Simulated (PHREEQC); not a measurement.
PHREEQC input (ion-association model, wateq4f.dat):

```
SOLUTION 1
  temp 65
  units mol/kgw
  pH 7 charge
  F 0.65818
  N(-3) 0.32556
  Si 0.00028
  Cl 0.018
END
```

Output:

```
Initial solution 1.

-----------------------------Solution composition------------------------------

	Elements           Molality       Moles

	Cl                1.800e-02   1.800e-02
	F                 6.582e-01   6.582e-01
	N(-3)             3.256e-01   3.256e-01
	Si                2.800e-04   2.800e-04

----------------------------Description of solution----------------------------

                                       pH  =   3.278      Charge balance
                                       pe  =   4.000
                        Activity of water  =   0.986
                 Ionic strength (mol/kgw)  =   3.265e-01
                       Mass of water (kg)  =   1.000e+00
                 Total alkalinity (eq/kg)  =  -3.506e-01
                       Temperature (°C)  =  65.00
                  Electrical balance (eq)  =  -9.628e-14
 Percent error, 100*(Cat-|An|)/(Cat+|An|)  =  -0.00
                               Iterations  =  15
                                  Total H  = 1.126642e+02
                                  Total O  = 5.550622e+01

----------------------------Distribution of species----------------------------

                                               Log       Log       Log    mole V
   Species          Molality    Activity  Molality  Activity     Gamma  cm³/mol

   H+              6.889e-04   5.277e-04    -3.162    -3.278    -0.116      0.00
   OH-             3.472e-10   2.248e-10    -9.459    -9.648    -0.189     (0)
   H2O             5.551e+01   9.857e-01     1.744    -0.006     0.000     18.37
Cl            1.800e-02
   Cl-             1.800e-02   1.179e-02    -1.745    -1.929    -0.184     (0)
F             6.582e-01
   HF              1.737e-01   1.873e-01    -0.760    -0.727     0.033     (0)
   F-              1.688e-01   1.093e-01    -0.773    -0.961    -0.189     (0)
   HF2-            1.389e-01   8.995e-02    -0.857    -1.046    -0.189     (0)
   H2F2            1.808e-02   1.949e-02    -1.743    -1.710     0.033     (0)
   SiF6-2          2.800e-04   6.353e-05    -3.553    -4.197    -0.644     (0)
H(0)          2.574e-18
   H2              1.287e-18   1.388e-18   -17.890   -17.858     0.033     (0)
N(-3)         3.256e-01
   NH4+            3.256e-01   2.323e-01    -0.487    -0.634    -0.147     (0)
   NH3             2.989e-06   2.989e-06    -5.525    -5.525     0.000     (0)
O(0)          0.000e+00
   O2              0.000e+00   0.000e+00   -45.328   -45.295     0.033     (0)
Si            2.800e-04
   SiF6-2          2.800e-04   6.353e-05    -3.553    -4.197    -0.644     (0)
   H4SiO4          7.148e-15   7.706e-15   -14.146   -14.113     0.033     (0)
   H3SiO4-         9.668e-21   6.410e-21   -20.015   -20.193    -0.179     (0)
   H2SiO4-2        2.695e-29   6.465e-30   -28.570   -29.189    -0.620     (0)

------------------------------Saturation indices-------------------------------

  Phase               SI** log IAP   log K(338 K,   1 atm)

  Chalcedony      -10.96    -14.10   -3.14  SiO2
  Cristobalite    -10.99    -14.10   -3.11  SiO2
  H2(g)           -14.56    -17.86   -3.30  H2
  H2O(g)           -0.60     -0.01    0.60  H2O
  NH3(g)           -6.59     -5.52    1.06  NH3
  O2(g)           -42.22    -45.30   -3.08  O2
  Quartz          -10.64    -14.10   -3.46  SiO2
  Silicagel       -11.47    -14.10   -2.63  SiO2
  SiO2(a)         -11.68    -14.10   -2.42  SiO2

**For a gas, SI = log10(fugacity). Fugacity = pressure * phi / 1 atm.
  For ideal gases, phi = 1.
```

No solid was allowed to form. Complexes and solids missing from the database can't appear. wateq4f.dat counts part of the HF as a dimer, H2F2, which phreeqc.dat doesn't know; its constant is uncertain. At this temperature some constants are extrapolated from 25 °C, and those without enthalpy data are left unchanged. SiF6-2 is the database's only silicon fluoride. Rows of some solids may be left out of the saturation table. The pe isn't typed and stays at its default of 4, so the indices of metals, sulfur and redox gases mean little. Solids whose constants lack an enthalpy keep their 25 °C log K in the table.
